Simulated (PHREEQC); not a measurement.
PHREEQC input (ion-association model, wateq4f.dat):

```
SOLUTION 1
  temp 40
  units mmol/kgw
  pH 7 charge
  Cl 60
  Al 20
  C(4) 1 CO2(g) -3.4
END
```

Output (species under 1e-12 mol/kgw left out):

```
Initial solution 1.

-----------------------------Solution composition------------------------------

	Elements           Molality       Moles

	Al                2.000e-02   2.000e-02
	C(4)              9.201e-06   9.201e-06  Equilibrium with CO2(g)
	Cl                6.000e-02   6.000e-02

----------------------------Description of solution----------------------------

                                       pH  =   3.362      Charge balance
                                       pe  =   4.000
                        Activity of water  =   0.999
                 Ionic strength (mol/kgw)  =   1.189e-01
                       Mass of water (kg)  =   1.000e+00
                 Total alkalinity (eq/kg)  =   4.947e-15
                       Total CO2 (mol/kg)  =   9.201e-06
                       Temperature (°C)  =  40.00
                  Electrical balance (eq)  =   6.290e-13
 Percent error, 100*(Cat-|An|)/(Cat+|An|)  =   0.00
                               Iterations  =  12
                                  Total H  = 1.110135e+02
                                  Total O  = 5.550677e+01

----------------------------Distribution of species----------------------------

                                               Log       Log       Log    mole V
   Species          Molality    Activity  Molality  Activity     Gamma  cm³/mol

   H+              5.335e-04   4.345e-04    -3.273    -3.362    -0.089      0.00
   OH-             8.862e-11   6.582e-11   -10.052   -10.182    -0.129     (0)
   H2O             5.551e+01   9.986e-01     1.744    -0.001     0.000     18.16
Al            2.000e-02
   Al+3            1.948e-02   3.070e-03    -1.710    -2.513    -0.802     (0)
   AlOH+2          5.056e-04   1.805e-04    -3.296    -3.744    -0.447     (0)
   Al(OH)2+        1.392e-05   1.076e-05    -4.856    -4.968    -0.112     (0)
   Al(OH)3         9.591e-09   9.858e-09    -8.018    -8.006     0.012     (0)
   Al(OH)4-        7.322e-11   5.562e-11   -10.135   -10.255    -0.119     (0)
C(4)          9.201e-06
   CO2             9.187e-06   9.442e-06    -5.037    -5.025     0.012     (0)
   HCO3-           1.416e-08   1.094e-08    -7.849    -7.961    -0.112     (0)
Cl            6.000e-02
   Cl-             6.000e-02   4.475e-02    -1.222    -1.349    -0.127     (0)

------------------------------Saturation indices-------------------------------

  Phase               SI** log IAP   log K(313 K,   1 atm)

  Al(OH)3(a)       -2.30      7.57    9.87  Al(OH)3
  Boehmite         -0.02      7.57    7.59  AlOOH
  CO2(g)           -3.40     -5.02   -1.62  CO2
  Diaspore          1.56      7.57    6.01  AlOOH
  Gibbsite          0.26      7.57    7.31  Al(OH)3
  H2(g)           -14.72    -17.94   -3.21  H2
  H2O(g)           -1.14     -0.00    1.14  H2O
  O2(g)           -48.92    -51.90   -2.98  O2

**For a gas, SI = log10(fugacity). Fugacity = pressure * phi / 1 atm.
  For ideal gases, phi = 1.
```

No solid was allowed to form. The solution is supersaturated, for example in Gibbsite (slow to form), so a real one may precipitate; this is no full list. Species that the database lacks are ignored. Away from 25 °C the constants follow the database's enthalpies or fits; those with neither stay at their 25 °C values. Rows of some solids may be left out of the saturation table. The pe isn't typed and stays at its default of 4, so the indices of metals, sulfur and redox gases mean little. Solids whose constants lack an enthalpy keep their 25 °C log K in the table.
